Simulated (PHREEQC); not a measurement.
Part of a PHREEQC output (ion-association model, wateq4f.dat) (species under 1e-09 mol/kgw left out):

```
Initial solution 1.

-----------------------------Solution composition------------------------------

	Elements           Molality       Moles

	F                 7.700e-03   7.700e-03
	Na                3.000e-03   3.000e-03

----------------------------Description of solution----------------------------

                                       pH  =   3.538      Charge balance
                                       pe  =   4.000
                        Activity of water  =   1.000
                 Ionic strength (mol/kgw)  =   3.305e-03
                       Mass of water (kg)  =   1.000e+00
                 Total alkalinity (eq/kg)  =  -4.700e-03
                       Temperature (°C)  =  85.00
                  Electrical balance (eq)  =   1.737e-15
 Percent error, 100*(Cat-|An|)/(Cat+|An|)  =   0.00
                               Iterations  =   8
                                  Total H  = 1.110171e+02
                                  Total O  = 5.550622e+01

----------------------------Distribution of species----------------------------

                                               Log       Log       Log    mole V
   Species          Molality    Activity  Molality  Activity     Gamma  cm³/mol

   H+              3.094e-04   2.899e-04    -3.509    -3.538    -0.028      0.00
   OH-             1.121e-09   1.044e-09    -8.950    -8.981    -0.031     (0)
   H2O             5.551e+01   9.998e-01     1.744    -0.000     0.000     18.60
F             7.700e-03
   HF              4.322e-03   4.326e-03    -2.364    -2.364     0.000     (0)
   F-              3.245e-03   3.021e-03    -2.489    -2.520    -0.031     (0)
   HF2-            5.921e-05   5.512e-05    -4.228    -4.259    -0.031     (0)
   NaF             4.849e-06   4.853e-06    -5.314    -5.314     0.000     (0)
   H2F2            4.492e-06   4.496e-06    -5.348    -5.347     0.000     (0)
Na            3.000e-03
   Na+             2.995e-03   2.792e-03    -2.524    -2.554    -0.031     (0)
   NaF             4.849e-06   4.853e-06    -5.314    -5.314     0.000     (0)

------------------------------Saturation indices-------------------------------

  Phase               SI** log IAP   log K(358 K,   1 atm)

  H2(g)           -15.08    -18.44   -3.37  H2
  H2O(g)           -0.22     -0.00    0.22  H2O
  O2(g)           -36.27    -39.38   -3.11  O2

**For a gas, SI = log10(fugacity). Fugacity = pressure * phi / 1 atm.
  For ideal gases, phi = 1.
```

Q: What share of the F does its main species hold, and what mean charge does dissolved F carry?

A: HF holds 56 % of the F; over all its species the charge per F is -0.43.

This is a speciation only: nothing precipitates in the calculation. Away from 25 °C the constants follow the database's enthalpies or fits; those with neither stay at their 25 °C values. Rows of some solids may be left out of the saturation table. The pe isn't typed and stays at its default of 4, so the indices of metals, sulfur and redox gases mean little. Solids whose constants lack an enthalpy keep their 25 °C log K in the table.
